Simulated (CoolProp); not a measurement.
Properties of CF3OCH3 (HFE-143m) at several states.

The numbers come from the reference Helmholtz-energy equation of state, Akasaka 2012 in CoolProp.

```tsv
T (K)	p (bar)	phase	density (kg/m³)	cp (kJ/(kg K))	speed of sound (m/s)
343.8	72	liquid	977.8	1.570	[?]
336	3.54	gas	13.44	[?]	166.7
304.1	72	liquid	[?]	1.432	[?]
291.6	72	liquid	1145	1.402	591.0
251.1	72	liquid	1252	[?]	744.2
308.6	3.92	gas	16.76	1.019	156.0
```

**Question.** Some entries are withheld; supply them.

**Answer.** 
- 343.8, speed of sound (m/s): 396.2
- 336, cp (kJ/(kg K)): 1.031
- 304.1, density (kg/m³): 1109
- 304.1, speed of sound (m/s): 544.3
- 251.1, cp (kJ/(kg K)): 1.326
